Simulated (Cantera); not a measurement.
A freely propagating, adiabatic, planar premixed flame of CH4 : O2 : N2 = 1 : 2.33 : 6.98 (molar parts), equivalence ratio 0.86, unburnt at 475 K and 405 Torr; mixture-averaged transport, grid criteria slope 0.08 and curve 0.16, no radiation.

Cantera simulation using GRI-Mech 3.0 (53 species, 325 reactions); the numbers are that mechanism's predictions, not measurements. Burning velocities carry a grid error of a few per cent, more on coarse grids.

Problem. Predict: laminar burning velocity; thermal thickness; peak x(CH3); peak x(CH2O); peak x(CO); peak x(H2O2).

Solution. 
* **laminar burning velocity**: 124 cm/s
* **thermal thickness**: 0.511 mm
* **peak x(CH3)**: 0.00294
* **peak x(CH2O)**: 0.00120
* **peak x(CO)**: 0.0545
* **peak x(H2O2)**: 1.06e-5
